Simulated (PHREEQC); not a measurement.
PHREEQC input (Pitzer model, pitzer.dat):

```
SOLUTION 1
  temp 20
  units mol/kgw
  pH 7 charge
  S(6) 0.8
  Mg 0.8
  B 0.017
  Cl 4.4
  Na 4.4
END
```

Output (species under 1e-08 mol/kgw left out):

```
Initial solution 1.

-----------------------------Solution composition------------------------------

	Elements           Molality       Moles

	B                 1.700e-02   1.700e-02
	Cl                4.400e+00   4.400e+00
	Mg                8.000e-01   8.000e-01
	Na                4.400e+00   4.400e+00
	S(6)              8.000e-01   8.000e-01

----------------------------Description of solution----------------------------

                                       pH  =   4.693      Charge balance
                                       pe  =   4.000
    Specific Conductance (µS/cm,  20°C)  = 154685
                        Density (g/cm³)  =   1.22434
                               Volume (L)  =   1.10631
                        Activity of water  =   0.787
                 Ionic strength (mol/kgw)  =   7.600e+00
                       Mass of water (kg)  =   1.000e+00
                 Total alkalinity (eq/kg)  =   8.729e-13
                       Temperature (°C)  =  20.00
                  Electrical balance (eq)  =  -1.098e-09
 Percent error, 100*(Cat-|An|)/(Cat+|An|)  =  -0.00
                               Iterations  =  19
                         Gamma iterations  =   6
                      Osmotic coefficient  =   1.27521
                         Density of water  =   0.99820
                                  Total H  = 1.110635e+02
                                  Total O  = 5.875724e+01

----------------------------Distribution of species----------------------------

                                                    MacInnes  MacInnes
                                MacInnes       Log       Log       Log    mole V
   Species          Molality    Activity  Molality  Activity     Gamma  cm³/mol

   H+              3.893e-06   2.027e-05    -5.410    -4.693     0.717      0.00
   H2O             5.551e+01   7.872e-01     1.744    -0.104     0.000     18.05
B             1.700e-02
   B(OH)3          1.698e-02   1.949e-02    -1.770    -1.710     0.060     38.83
   MgB(OH)4+       1.366e-05   2.885e-05    -4.865    -4.540     0.325     (0)
   B(OH)4-         7.131e-06   4.365e-07    -5.147    -6.360    -1.213     (0)
   B3O3(OH)4-      1.739e-07   1.747e-08    -6.760    -7.758    -0.998     (0)
Cl            4.400e+00
   Cl-             4.400e+00   2.833e+00     0.643     0.452    -0.191     20.20
Mg            8.000e-01
   Mg+2            8.000e-01   2.637e+00    -0.097     0.421     0.518    -17.01
   MgB(OH)4+       1.366e-05   2.885e-05    -4.865    -4.540     0.325     (0)
   MgOH+           1.693e-07   1.020e-07    -6.771    -6.991    -0.220     (0)
Na            4.400e+00
   Na+             4.400e+00   6.372e+00     0.643     0.804     0.161      1.51
S(6)          8.000e-01
   SO4-2           8.000e-01   5.063e-03    -0.097    -2.296    -2.199     27.43
   HSO4-           1.724e-05   8.519e-06    -4.763    -5.070    -0.306     41.83

------------------------------Saturation indices-------------------------------

  Phase               SI** log IAP   log K(293 K,   1 atm)

  Bischofite       -3.95      0.70    4.65  MgCl2:6H2O
  Borax            -8.83      3.63   12.46  Na2(B4O5(OH)4):8H2O
  Boric_acid,s     -1.68     -1.71   -0.03  B(OH)3
  Brucite          -7.79    -18.73  -10.94  Mg(OH)2
  Epsomite         -0.72     -2.60   -1.89  MgSO4:7H2O
  H2O(g)           -1.74     -0.10    1.63  H2O
  Halite           -0.31      1.26    1.57  NaCl
  Hexahydrite      -0.94     -2.50   -1.55  MgSO4:6H2O
  Kieserite        -1.79     -1.98   -0.18  MgSO4:H2O
  Leonhardite      -1.40     -2.29   -0.89  MgSO4:4H2O
  MgCl2_2H2O      -13.86      1.12   14.98  MgCl2:2H2O
  MgCl2_4H2O       -6.17      0.91    7.08  MgCl2:4H2O
  Mirabilite       -0.26     -1.73   -1.46  Na2SO4:10H2O
  NaB5O8:5H2O      -8.74     -2.85    5.89  NaB5O8:5H2O
  NaBO2:4H2O       -6.09      3.48    9.57  NaBO2:4H2O
  Pentahydrite     -1.11     -2.39   -1.28  MgSO4:5H2O
  Thenardite       -0.41     -0.69   -0.28  Na2SO4

**For a gas, SI = log10(fugacity). Fugacity = pressure * phi / 1 atm.
  For ideal gases, phi = 1.
```

No solid was allowed to form. In brines, pH and single-ion activities rest on the MacInnes convention. Rows of some solids may be left out of the saturation table. The pe isn't typed and stays at its default of 4, so the indices of metals, sulfur and redox gases mean little.
